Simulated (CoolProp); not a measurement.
A single-stage vapour-compression cycle with the fluid: evaporating at 275.15 K (dew point), condensing at 298.15 K (bubble point), superheat 8 K, subcooling 0 K, compressor efficiency 0.8, no pressure losses. The same conditions are run with several fluids, on thermodynamics alone (safety and materials aside).

Model: reference Helmholtz-energy equation of state of each fluid (carbonyl sulfide: Lemmon 2006; R507A: Lemmon 2003; R1123: Akasaka 2020; R11: Jacobsen 1992; hydrogen chloride: Thol 2018; R236EA: Rui 2013), in CoolProp. Blends and air are pseudo-pure fits.

Q: Rank carbonyl sulfide, R507A, R1123, R11, hydrogen chloride, R236EA by cooling COP, highest first.

A: R11 (8.94), R236EA (8.69), carbonyl sulfide (8.45), R507A (8.05), R1123 (7.73), hydrogen chloride (7.25)

| fluid | pressure ratio | discharge temperature (K) | refrigerating effect (kJ/kg) | volumetric capacity (kJ/m³) |
|---|---|---|---|---|
| carbonyl sulfide | 1.86 | 330.4 | 244 | 4760 |
| R507A | 1.93 | 311.2 | 135 | 4400 |
| R1123 | 1.85 | 315.2 | 141 | 6860 |
| R11 | 2.42 | 318.2 | 174 | 452 |
| hydrogen chloride | 1.74 | 335.5 | 269 | 14700 |
| R236EA | 2.42 | 305.5 | 146 | 830 |
